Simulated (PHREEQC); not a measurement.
PHREEQC input (ion-association model, wateq4f.dat):

```
SOLUTION 1
  temp 92
  units mmol/kgw
  pH 7 charge
  S(6) 0.23
  Ag 0.46
  B 17.5
  F 70
END
```

Output (species under 1e-12 mol/kgw left out):

```
Initial solution 1.

-----------------------------Solution composition------------------------------

	Elements           Molality       Moles

	Ag                4.600e-04   4.600e-04
	B                 1.750e-02   1.750e-02
	F                 7.000e-02   7.000e-02
	S(6)              2.300e-04   2.300e-04

----------------------------Description of solution----------------------------

                                       pH  =   1.948      Charge balance
                                       pe  =   4.000
                        Activity of water  =   0.999
                 Ionic strength (mol/kgw)  =   1.316e-02
                       Mass of water (kg)  =   1.000e+00
                 Total alkalinity (eq/kg)  =  -7.000e-02
                       Temperature (°C)  =  92.00
                  Electrical balance (eq)  =  -1.262e-15
 Percent error, 100*(Cat-|An|)/(Cat+|An|)  =  -0.00
                               Iterations  =  10
                                  Total H  = 1.110640e+02
                                  Total O  = 5.552417e+01

----------------------------Distribution of species----------------------------

                                               Log       Log       Log    mole V
   Species          Molality    Activity  Molality  Activity     Gamma  cm³/mol

   H+              1.266e-02   1.128e-02    -1.898    -1.948    -0.050      0.00
   OH-             4.078e-11   3.558e-11   -10.390   -10.449    -0.059     (0)
   H2O             5.551e+01   9.991e-01     1.744    -0.000     0.000     18.69
Ag            4.600e-04
   Ag+             4.595e-04   4.019e-04    -3.338    -3.396    -0.058     (0)
   AgSO4-          3.645e-07   3.188e-07    -6.438    -6.496    -0.058     (0)
   AgF             1.271e-07   1.275e-07    -6.896    -6.894     0.001     (0)
B             1.750e-02
   BF4-            1.113e-02   9.660e-03    -1.954    -2.015    -0.061     (0)
   H3BO3           5.073e-03   5.089e-03    -2.295    -2.293     0.001     (0)
   BF3OH-          7.812e-04   6.781e-04    -3.107    -3.169    -0.061     (0)
   BF2(OH)2-       5.159e-04   4.479e-04    -3.287    -3.349    -0.061     (0)
   BF(OH)3-        1.377e-06   1.195e-06    -5.861    -5.923    -0.061     (0)
   H2BO3-          8.115e-10   7.044e-10    -9.091    -9.152    -0.061     (0)
F             7.000e-02
   HF              2.150e-02   2.156e-02    -1.668    -1.666     0.001     (0)
   BF4-            1.113e-02   9.660e-03    -1.954    -2.015    -0.061     (0)
   BF3OH-          7.812e-04   6.781e-04    -3.107    -3.169    -0.061     (0)
   BF2(OH)2-       5.159e-04   4.479e-04    -3.287    -3.349    -0.061     (0)
   F-              3.814e-04   3.327e-04    -3.419    -3.478    -0.059     (0)
   H2F2            8.234e-05   8.259e-05    -4.084    -4.083     0.001     (0)
   HF2-            3.372e-05   2.941e-05    -4.472    -4.532    -0.059     (0)
   BF(OH)3-        1.377e-06   1.195e-06    -5.861    -5.923    -0.061     (0)
   AgF             1.271e-07   1.275e-07    -6.896    -6.894     0.001     (0)
S(6)          2.300e-04
   HSO4-           1.865e-04   1.634e-04    -3.729    -3.787    -0.057     (0)
   SO4-2           4.318e-05   2.565e-05    -4.365    -4.591    -0.226     (0)
   AgSO4-          3.645e-07   3.188e-07    -6.438    -6.496    -0.058     (0)

------------------------------Saturation indices-------------------------------

  Phase               SI** log IAP   log K(365 K,   1 atm)

  Ag2O            -14.07     -2.90   11.18  Ag2O
  AgF:4H2O         -8.00     -6.88    1.12  AgF:4H2O
  AgMetal           2.72     -7.40  -10.12  Ag
  H2(g)           -11.90    -15.28   -3.39  H2
  H2O(g)           -0.10     -0.00    0.09  H2O
  O2(g)           -41.05    -44.16   -3.11  O2

**For a gas, SI = log10(fugacity). Fugacity = pressure * phi / 1 atm.
  For ideal gases, phi = 1.
```

This is a speciation only: nothing precipitates in the calculation. Away from 25 °C the constants follow the database's enthalpies or fits; those with neither stay at their 25 °C values. Real BF4- forms and hydrolyses slowly; the run takes it at equilibrium. Rows of some solids may be left out of the saturation table. The pe isn't typed and stays at its default of 4, so the indices of metals, sulfur and redox gases mean little. Solids whose constants lack an enthalpy keep their 25 °C log K in the table.
